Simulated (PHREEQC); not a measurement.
Part of a PHREEQC output (ion-association model, phreeqc.dat) (species under 1e-09 mol/kgw left out):

```
Initial solution 1.

-----------------------------Solution composition------------------------------

	Elements           Molality       Moles

	Al                2.535e-05   2.535e-05
	Ca                5.255e-03   5.255e-03
	Cl                1.460e-02   1.460e-02
	F                 2.756e-05   2.756e-05
	K                 6.284e-04   6.284e-04
	Mg                9.571e-03   9.571e-03
	Mn(2)             7.540e-06   7.540e-06
	N(5)              4.448e-04   4.448e-04
	Na                1.745e-02   1.745e-02
	O(0)              2.388e-05   2.388e-05
	S(6)              1.566e-02   1.566e-02
	Zn                6.935e-04   6.935e-04

----------------------------Description of solution----------------------------

                                       pH  =   3.940
                                       pe  =  10.900
    Specific Conductance (µS/cm,  90°C)  = 9660
                        Density (g/cm³)  =   0.96790
                               Volume (L)  =   1.03623
                        Activity of water  =   0.999
                 Ionic strength (mol/kgw)  =   4.931e-02
                       Mass of water (kg)  =   1.000e+00
                 Total alkalinity (eq/kg)  =  -3.891e-04
                       Temperature (°C)  =  90.00
                  Electrical balance (eq)  =   3.206e-03
 Percent error, 100*(Cat-|An|)/(Cat+|An|)  =   4.85
                               Iterations  =  10
                                  Total H  = 1.110128e+02
                                  Total O  = 5.557022e+01

---------------------------------Redox couples---------------------------------

	Redox couple             pe  Eh (volts)

	O(-2)/O(0)          11.9297      0.8596

----------------------------Distribution of species----------------------------

                                               Log       Log       Log    mole V
   Species          Molality    Activity  Molality  Activity     Gamma  cm³/mol

   H+              1.372e-04   1.148e-04    -3.863    -3.940    -0.077      0.00
   OH-             4.340e-09   3.426e-09    -8.362    -8.465    -0.103     -4.81
   H2O             5.551e+01   9.990e-01     1.744    -0.000     0.000     18.66
Al            2.535e-05
   AlF+2           9.653e-06   4.126e-06    -5.015    -5.384    -0.369     (0)
   AlF2+           6.529e-06   5.279e-06    -5.185    -5.277    -0.092     (0)
   AlSO4+          4.027e-06   3.221e-06    -5.395    -5.492    -0.097     (0)
   Al(OH)2+        2.333e-06   1.887e-06    -5.632    -5.724    -0.092     (0)
   AlOH+2          1.309e-06   5.596e-07    -5.883    -6.252    -0.369    -30.15
   Al+3            7.696e-07   1.549e-07    -6.114    -6.810    -0.696    -46.42
   Al(SO4)2-       5.371e-07   4.296e-07    -6.270    -6.367    -0.097     (0)
   AlF3            1.342e-07   1.357e-07    -6.872    -6.867     0.005     (0)
   Al(OH)3         5.183e-08   5.242e-08    -7.285    -7.280     0.005     (0)
   Al(OH)4-        6.488e-09   5.190e-09    -8.188    -8.285    -0.097     (0)
Ca            5.255e-03
   Ca+2            3.834e-03   1.639e-03    -2.416    -2.785    -0.369    -18.36
   CaSO4           1.416e-03   1.432e-03    -2.849    -2.844     0.005      8.76
   CaHSO4+         4.966e-06   3.966e-06    -5.304    -5.402    -0.098     (0)
Cl            1.460e-02
   Cl-             1.452e-02   1.151e-02    -1.838    -1.939    -0.101     17.16
   ZnCl+           7.107e-05   5.648e-05    -4.148    -4.248    -0.100     18.88
   ZnCl2           8.338e-07   8.433e-07    -6.079    -6.074     0.005     36.17
   MnCl+           1.115e-07   8.973e-08    -6.953    -7.047    -0.094      0.33
   ZnCl3-          1.887e-08   1.500e-08    -7.724    -7.824    -0.100     18.58
F             2.756e-05
   AlF+2           9.653e-06   4.126e-06    -5.015    -5.384    -0.369     (0)
   AlF2+           6.529e-06   5.279e-06    -5.185    -5.277    -0.092     (0)
   F-              2.450e-06   1.934e-06    -5.611    -5.714    -0.103     -2.96
   HF              1.207e-06   1.221e-06    -5.918    -5.913     0.005     14.03
   MgF+            7.592e-07   6.073e-07    -6.120    -6.217    -0.097    -11.63
   AlF3            1.342e-07   1.357e-07    -6.872    -6.867     0.005     (0)
   NaF             1.507e-08   1.524e-08    -7.822    -7.817     0.005      8.56
   ZnF+            1.159e-08   9.257e-09    -7.936    -8.034    -0.098     (0)
K             6.284e-04
   K+              5.943e-04   4.699e-04    -3.226    -3.328    -0.102     10.26
   KSO4-           3.411e-05   2.758e-05    -4.467    -4.559    -0.092     33.90
Mg            9.571e-03
   MgSO4           5.454e-03   5.516e-03    -2.263    -2.258     0.005      7.11
   Mg+2            4.117e-03   1.808e-03    -2.385    -2.743    -0.357    -23.77
   MgF+            7.592e-07   6.073e-07    -6.120    -6.217    -0.097    -11.63
   MgOH+           8.645e-09   7.073e-09    -8.063    -8.150    -0.087     (0)
Mn(2)         7.540e-06
   Mn+2            4.361e-06   1.914e-06    -5.360    -5.718    -0.358    -19.92
   MnSO4           3.066e-06   3.102e-06    -5.513    -5.508     0.005      7.65
   MnCl+           1.115e-07   8.973e-08    -6.953    -7.047    -0.094      0.33
N(5)          4.448e-04
   NO3-            4.448e-04   3.485e-04    -3.352    -3.458    -0.106     32.57
Na            1.745e-02
   Na+             1.706e-02   1.370e-02    -1.768    -1.863    -0.095      0.49
   NaSO4-          3.921e-04   3.170e-04    -3.407    -3.499    -0.092      9.59
   NaF             1.507e-08   1.524e-08    -7.822    -7.817     0.005      8.56
O(0)          2.388e-05
   O2              1.194e-05   1.208e-05    -4.923    -4.918     0.005     33.54
S(6)          1.566e-02
   SO4-2           7.883e-03   3.292e-03    -2.103    -2.483    -0.379     15.37
   MgSO4           5.454e-03   5.516e-03    -2.263    -2.258     0.005      7.11
   CaSO4           1.416e-03   1.432e-03    -2.849    -2.844     0.005      8.76
   NaSO4-          3.921e-04   3.170e-04    -3.407    -3.499    -0.092      9.59
   HSO4-           2.520e-04   2.012e-04    -3.599    -3.696    -0.098     41.38
   ZnSO4           1.995e-04   2.017e-04    -3.700    -3.695     0.005     16.32
   KSO4-           3.411e-05   2.758e-05    -4.467    -4.559    -0.092     33.90
   Zn(SO4)2-2      8.801e-06   3.580e-06    -5.055    -5.446    -0.391     16.26
   CaHSO4+         4.966e-06   3.966e-06    -5.304    -5.402    -0.098     (0)
   AlSO4+          4.027e-06   3.221e-06    -5.395    -5.492    -0.097     (0)
   MnSO4           3.066e-06   3.102e-06    -5.513    -5.508     0.005      7.65
   Al(SO4)2-       5.371e-07   4.296e-07    -6.270    -6.367    -0.097     (0)
Zn            6.935e-04
   Zn+2            4.132e-04   1.733e-04    -3.384    -3.761    -0.377    -28.44
   ZnSO4           1.995e-04   2.017e-04    -3.700    -3.695     0.005     16.32
   ZnCl+           7.107e-05   5.648e-05    -4.148    -4.248    -0.100     18.88
   Zn(SO4)2-2      8.801e-06   3.580e-06    -5.055    -5.446    -0.391     16.26
   ZnCl2           8.338e-07   8.433e-07    -6.079    -6.074     0.005     36.17
   ZnOH+           1.186e-07   9.473e-08    -6.926    -7.024    -0.098     (0)
   ZnCl3-          1.887e-08   1.500e-08    -7.724    -7.824    -0.100     18.58
   ZnF+            1.159e-08   9.257e-09    -7.936    -8.034    -0.098     (0)

------------------------------Saturation indices-------------------------------

  Phase               SI** log IAP   log K(363 K,   1 atm)

  Al(OH)3(a)       -2.31      5.01    7.32  Al(OH)3
  Alunite           2.91     -5.09   -7.99  KAl3(SO4)2(OH)6
  Fluorite         -4.03    -14.21  -10.18  CaF2
  Gibbsite         -0.11      5.01    5.12  Al(OH)3
  Gypsum           -0.48     -5.27   -4.79  CaSO4:2H2O
  H2(g)           -29.94    -33.06   -3.12  H2
  H2O(g)           -0.16     -0.00    0.16  H2O
  Halite           -5.42     -3.80    1.61  NaCl
  Hausmannite     -11.66     36.16   47.83  Mn3O4
  Manganite        -8.34     17.00   25.34  MnOOH
  O2(g)            -1.80     -4.92   -3.11  O2
  Pyrochroite     -13.04      2.16   15.20  Mn(OH)2
  Pyrolusite       -1.00     31.84   32.84  MnO2:H2O
  Sylvite          -6.43     -5.27    1.17  KCl
  Zn(OH)2(e)       -7.38      4.12   11.50  Zn(OH)2

**For a gas, SI = log10(fugacity). Fugacity = pressure * phi / 1 atm.
  For ideal gases, phi = 1.
```

Task: What share of the S does its main species hold, and what mean charge does dissolved S carry?

Result: SO4-2 holds 50 % of the S; over all its species the charge per S is -1.05.

This is a speciation only: nothing precipitates in the calculation. Constants without temperature data keep their 25 °C values here. Fluoro complexes past AlF4- and FeF3 are missing from the database. Rows of some solids may be left out of the saturation table. Solids whose constants lack an enthalpy keep their 25 °C log K in the table.
